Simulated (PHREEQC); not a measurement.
PHREEQC input (ion-association model, phreeqc.dat):

```
SOLUTION 1
  temp 25
  units mol/kgw
  pH 7 charge
  F 0.18458
  Na 0.11
  Si 0.00043
  S(6) 0.00016
END
```

Output (species under 1e-08 mol/kgw left out):

```
Initial solution 1.

-----------------------------Solution composition------------------------------

	Elements           Molality       Moles

	F                 1.846e-01   1.846e-01
	Na                1.100e-01   1.100e-01
	S(6)              1.600e-04   1.600e-04
	Si                4.300e-04   4.300e-04

----------------------------Description of solution----------------------------

                                       pH  =   3.254      Charge balance
                                       pe  =   4.000
    Specific Conductance (µS/cm,  25°C)  = 8640
                        Density (g/cm³)  =   1.00224
                               Volume (L)  =   1.00389
                        Activity of water  =   0.995
                 Ionic strength (mol/kgw)  =   1.081e-01
                       Mass of water (kg)  =   1.000e+00
                 Total alkalinity (eq/kg)  =  -7.490e-02
                       Temperature (°C)  =  25.00
                  Electrical balance (eq)  =  -2.097e-15
 Percent error, 100*(Cat-|An|)/(Cat+|An|)  =  -0.00
                               Iterations  =  15
                                  Total H  = 1.110856e+02
                                  Total O  = 5.550686e+01

----------------------------Distribution of species----------------------------

                                               Log       Log       Log    mole V
   Species          Molality    Activity  Molality  Activity     Gamma  cm³/mol

   H+              6.772e-04   5.567e-04    -3.169    -3.254    -0.085      0.00
   H2O             5.551e+01   9.954e-01     1.744    -0.002     0.000     18.07
F             1.846e-01
   F-              8.810e-02   6.658e-02    -1.055    -1.177    -0.122     -1.04
   HF              5.422e-02   5.559e-02    -1.266    -1.255     0.011     12.50
   HF2-            1.828e-02   1.420e-02    -1.738    -1.848    -0.110     22.34
   NaF             3.117e-03   3.196e-03    -2.506    -2.495     0.011      7.26
   SiF6-2          4.300e-04   1.577e-04    -3.367    -3.802    -0.436     43.69
Na            1.100e-01
   Na+             1.069e-01   8.342e-02    -0.971    -1.079    -0.108     -1.08
   NaF             3.117e-03   3.196e-03    -2.506    -2.495     0.011      7.26
   NaSO4-          2.543e-05   1.993e-05    -4.595    -4.701    -0.106     16.43
S(6)          1.600e-04
   SO4-2           1.312e-04   4.767e-05    -3.882    -4.322    -0.440     15.63
   NaSO4-          2.543e-05   1.993e-05    -4.595    -4.701    -0.106     16.43
   HSO4-           3.321e-06   2.580e-06    -5.479    -5.588    -0.110     40.55
Si            4.300e-04
   SiF6-2          4.300e-04   1.577e-04    -3.367    -3.802    -0.436     43.69

------------------------------Saturation indices-------------------------------

  Phase               SI** log IAP   log K(298 K,   1 atm)

  Chalcedony      -10.36    -13.91   -3.55  SiO2
  H2(g)           -14.56    -17.66   -3.10  H2
  H2O(g)           -1.50     -0.00    1.50  H2O
  O2(g)           -54.17    -57.07   -2.89  O2
  Quartz           -9.93    -13.91   -3.98  SiO2
  SiO2(a)         -11.20    -13.91   -2.71  SiO2

**For a gas, SI = log10(fugacity). Fugacity = pressure * phi / 1 atm.
  For ideal gases, phi = 1.
```

No solid was allowed to form. SiF6-2 is the database's only silicon fluoride. Rows of some solids may be left out of the saturation table. The pe isn't typed and stays at its default of 4, so the indices of metals, sulfur and redox gases mean little. The printed conductance leaves out ions that have no diffusion coefficient in the database.
